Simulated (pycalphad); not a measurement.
An equivalent pycalphad script:

```python
from pycalphad import Database, equilibrium, calculate, variables as v
import numpy as np
db = Database('COST507.tdb')
comps = ['SI', 'TI', 'VA']
phases = ['BCC_A2', 'DIAMOND_A4', 'HCP_A3', 'LIQUID', 'SI2TI', 'SI3TI5', 'SI4TI5', 'SITI', 'SITI3']
eq = equilibrium(db, comps, phases, {v.X('TI'): 0.518, v.T: np.arange(2600, 499, -75), v.P: 101325, v.N: 1}, output=['HM', 'SM'])
```

Source of the numbers: pycalphad with the COST 507 light-alloy database (1999); pressure 1 atm. The data set is of 1999 and partly superseded. Amounts are mole fractions of atoms. Diffusion is slow at the low end, where real alloys seldom reach equilibrium.

Results at three of the temperatures:

```
T = 2225.00 K, P = 101325 Pa, N = 1 mol of atoms
G = -199543 J/mol, H = 27597 J/mol, S = 102.09 J/(mol K)  (SER reference)
chemical potentials (J/mol): Si -184820, Ti -213244
phase             fraction      x(Si)      x(Ti)
LIQUID              1.0000     0.4820     0.5180
```

```
T = 1850.00 K, P = 101325 Pa, N = 1 mol of atoms
G = -166919 J/mol, H = -19193 J/mol, S = 79.85 J/(mol K)  (SER reference)
chemical potentials (J/mol): Si -114278, Ti -215901
phase             fraction      x(Si)      x(Ti)
SI4TI5              0.7629     0.4444     0.5556
LIQUID              0.2371     0.6029     0.3971
```

```
T = 1700.00 K, P = 101325 Pa, N = 1 mol of atoms
G = -156099 J/mol, H = -36556 J/mol, S = 70.32 J/(mol K)  (SER reference)
chemical potentials (J/mol): Si -106465, Ti -202284
phase             fraction      x(Si)      x(Ti)
SITI                0.6760     0.5000     0.5000
SI4TI5              0.3240     0.4444     0.5556
```

Changes of the phase set, refined by bisection:

```tsv
T (K)	phases above	phases below
2220.9	liquid	liquid + SI3TI5
2192.7	liquid + SI3TI5	liquid + SI4TI5
1842.9	liquid + SI4TI5	SI4TI5 + SITI
```

Database names, with the compositions (at.%) that they take in these runs: SI4TI5: Ti 56 Si 44; SITI: Si 50 Ti 50.
